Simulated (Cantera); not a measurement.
A freely propagating, adiabatic, planar premixed flame of C2H4 : O2 : N2 = 1 : 4.41 : 16.6 (molar parts), equivalence ratio 0.68, unburnt at 523 K and 9.87 atm; multicomponent transport, grid criteria slope 0.08 and curve 0.16, no radiation.

Cantera simulation using GRI-Mech 3.0 (53 species, 325 reactions); the numbers are that mechanism's predictions, not measurements. GRI-Mech 3.0 was tuned for natural gas; its chemistry of ethylene as a main component is partial and can be far from experiment. Burning velocities carry a grid error of a few per cent, more on coarse grids.

x: mole fraction of selected species; z is measured from the peak of heat release.

```json
[
 {"z (mm)": "-0.152", "T (K)": "524", "u (m/s)": "0.592", "x C2H4": "0.0454", "x O2": "0.200", "x CO2": "1.63e-6", "x OH": "<1e-8", "x C2H": "<1e-8", "x CH2O": "…"},
 {"z (mm)": "-0.101", "T (K)": "526", "u (m/s)": "0.595", "x C2H4": "0.0454", "x O2": "0.200", "x CO2": "1.09e-5", "x OH": "<1e-8", "x C2H": "<1e-8", "x CH2O": "…"},
 {"z (mm)": "-0.0761", "T (K)": "534", "u (m/s)": "0.605", "x C2H4": "0.0452", "x O2": "0.199", "x CO2": "6.06e-5", "x OH": "<1e-8", "x C2H": "<1e-8", "x CH2O": "…"},
 {"z (mm)": "-0.0507", "T (K)": "586", "u (m/s)": "0.665", "x C2H4": "0.0442", "x O2": "0.195", "x CO2": "0.000532", "x OH": "2.07e-8", "x C2H": "<1e-8", "x CH2O": "…"},
 {"z (mm)": "-0.0254", "T (K)": "880", "u (m/s)": "1.01", "x C2H4": "0.0352", "x O2": "0.171", "x CO2": "0.00530", "x OH": "6.22e-6", "x C2H": "<1e-8", "x CH2O": "…"},
 {"z (mm)": "-0.0127", "T (K)": "1231", "u (m/s)": "1.42", "x C2H4": "0.0205", "x O2": "0.139", "x CO2": "0.0142", "x OH": "0.000143", "x C2H": "<1e-8", "x CH2O": "…"},
 {"z (mm)": "0", "T (K)": "1601", "u (m/s)": "1.86", "x C2H4": "0.00480", "x O2": "0.104", "x CO2": "0.0294", "x OH": "0.00103", "x C2H": "1.67e-7", "x CH2O": "…"},
 {"z (mm)": "0.0127", "T (K)": "1804", "u (m/s)": "2.09", "x C2H4": "0.000293", "x O2": "0.0847", "x CO2": "0.0462", "x OH": "0.00273", "x C2H": "1.74e-7", "x CH2O": "…"},
 {"z (mm)": "0.0254", "T (K)": "1900", "u (m/s)": "2.19", "x C2H4": "8.82e-6", "x O2": "0.0762", "x CO2": "0.0595", "x OH": "0.00379", "x C2H": "1.66e-8", "x CH2O": "…"},
 {"z (mm)": "0.0507", "T (K)": "2005", "u (m/s)": "2.29", "x C2H4": "<1e-8", "x O2": "0.0692", "x CO2": "0.0746", "x OH": "0.00415", "x C2H": "<1e-8", "x CH2O": "…"},
 {"z (mm)": "0.101", "T (K)": "2088", "u (m/s)": "2.37", "x C2H4": "<1e-8", "x O2": "0.0651", "x CO2": "0.0847", "x OH": "0.00339", "x C2H": "<1e-8", "x CH2O": "<1e-8"},
 {"z (mm)": "0.203", "T (K)": "2129", "u (m/s)": "2.41", "x C2H4": "<1e-8", "x O2": "0.0636", "x CO2": "0.0888", "x OH": "0.00226", "x C2H": "<1e-8", "x CH2O": "<1e-8"},
 {"z (mm)": "0.406", "T (K)": "2142", "u (m/s)": "2.42", "x C2H4": "<1e-8", "x O2": "0.0632", "x CO2": "0.0901", "x OH": "0.00168", "x C2H": "<1e-8", "x CH2O": "<1e-8"}
]
```

Some entries are withheld; supply them.


- -0.152, x CH2O: 2.79e-7
- -0.101, x CH2O: 1.82e-6
- -0.0761, x CH2O: 9.76e-6
- -0.0507, x CH2O: 8.09e-5
- -0.0254, x CH2O: 0.000687
- -0.0127, x CH2O: 0.00118
- 0, x CH2O: 0.000557
- 0.0127, x CH2O: 7.79e-5
- 0.0254, x CH2O: 5.61e-6
- 0.0507, x CH2O: 2.91e-8
